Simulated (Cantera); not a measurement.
# Ti(NMe2)4 + H2O + N2 (titanium nitride, carbide and oxide coatings)

Feed: 1 mol Ti(NMe2)4, 1.2 mol H2O, 81 mol N2, at 66000 Pa.

Equilibrium computed with Cantera from the NASA thermochemical tables; the gas is ideal and each condensed phase is pure. Candidate condensed phases: C, C6H6, C7H8, C8H18, H2O, Ti, TiC, TiN, TiO, TiO2, Ti2O3, Ti3O5, Ti4O7; 139 gas species. The feed counts by its element totals alone. TiN, TiC: taken at fixed stoichiometry. Condensed phases not in the tables: solid solutions among these carbides, nitrides and lower oxides. The numbers say what is thermodynamically allowed, not how fast it happens.

| T (K) | x N2 | x H2 | x CO | x HCN | n C(graphite) | n TiN(s) | n TiC(s) |
|---|---|---|---|---|---|---|---|
| 1348 | 0.851 | 0.136 | 0.0124 | 0.000109 | 6.78 | 1.00 | 0 |
| 1398 | 0.851 | 0.136 | 0.0124 | 0.000166 | 6.78 | 1.00 | 0 |
| 1448 | 0.851 | 0.136 | 0.0124 | 0.000246 | 6.77 | 1.00 | 0 |
| 1498 | 0.851 | 0.136 | 0.0124 | 0.000355 | 6.76 | 1.00 | 0 |
| 1548 | 0.851 | 0.136 | 0.0124 | 0.000499 | 6.75 | 1.00 | 0 |
| 1598 | 0.851 | 0.136 | 0.0124 | 0.000687 | 6.73 | 1.00 | 0 |
| 1648 | 0.851 | 0.136 | 0.0124 | 0.000928 | 6.71 | 1.00 | 0 |
| 1698 | 0.851 | 0.136 | 0.0124 | 0.00123 | 6.67 | 1.00 | 0 |
| 1748 | 0.851 | 0.135 | 0.0124 | 0.00160 | 6.64 | 1.00 | 0 |
| 1798 | 0.850 | 0.135 | 0.0124 | 0.00206 | 6.59 | 1.00 | 0 |
| 1848 | 0.851 | 0.134 | 0.0123 | 0.00260 | 5.53 | 0 | 1.00 |
| 1898 | 0.850 | 0.134 | 0.0123 | 0.00325 | 5.46 | 0 | 1.00 |
| 1948 | 0.850 | 0.133 | 0.0123 | 0.00402 | 5.37 | 0 | 1.00 |
| 1998 | 0.849 | 0.132 | 0.0123 | 0.00491 | 5.27 | 0 | 1.00 |
x: gas mole fraction; n: condensed amount in mol.

From 1348 K to 1798 K the condensed part is C(graphite) + TiN(s). From 1848 K to 1998 K the condensed part is C(graphite) + TiC(s).
